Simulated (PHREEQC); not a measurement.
## Acid mine or pickling water

A made-up water analysis in mmol/kgw, 87 °C, pH 3.28, pe 12.1:

| constituent | mmol/kgw |
|---|---|
| Na | 5.36 |
| K | 0.396 |
| Ca | 0.4 |
| Mg | 0.686 |
| Cl | 2.62 |
| S(6) | 3.24 |
| N(5) | 0.0439 |
| Ba | 0.00292 |
| Cu(2) | 0.131 |

Valence states are taken as typed.

All values are PHREEQC results (ion-association model, phreeqc.dat), not measurements.

Each row changes one thing in this solution. Precipitation was switched off in this run.

| case | ionic strength (mol/kgw) | SO4-2 (mol/kgw) | HSO4- (mol/kgw) | Mg+2 (mol/kgw) | Ca+2 (mol/kgw) | MgSO4 (mol/kgw) | SI of Barite (BaSO4) | SI of Gypsum (CaSO4:2H2O) |
|---|---|---|---|---|---|---|---|---|
| as made | 0.0110 | 0.00235 | 0.000421 | 0.000381 | 0.000323 | 0.000305 | +0.75 | -1.76 |
| Na from 5.36 to 16.1 mmol/kgw | 0.0164 | (withheld) | (withheld) | 0.000410 | 0.000333 | 0.000276 | +0.69 | -1.82 |
| N(5) from 0.0439 to 0.132 mmol/kgw | 0.0111 | 0.00235 | 0.000421 | 0.000381 | 0.000323 | 0.000305 | +0.75 | -1.76 |
| all concentrations times 4 at the same typed pH | 0.0402 | 0.00874 | (withheld) | 0.00106 | 0.00109 | (withheld) | +1.52 | -0.93 |

### Question
What belongs in the gaps?

### Answer

- Na from 5.36 to 16.1 mmol/kgw, SO4-2 (mol/kgw): 0.00233
- Na from 5.36 to 16.1 mmol/kgw, HSO4- (mol/kgw): 0.000392
- all concentrations times 4 at the same typed pH, HSO4- (mol/kgw): 0.00123
- all concentrations times 4 at the same typed pH, MgSO4 (mol/kgw): 0.00168

Complexes and solids missing from the database can't appear. Some of these states are supersaturated (in Barite, for instance). Away from 25 °C the constants follow the database's enthalpies or fits; those with neither stay at their 25 °C values.
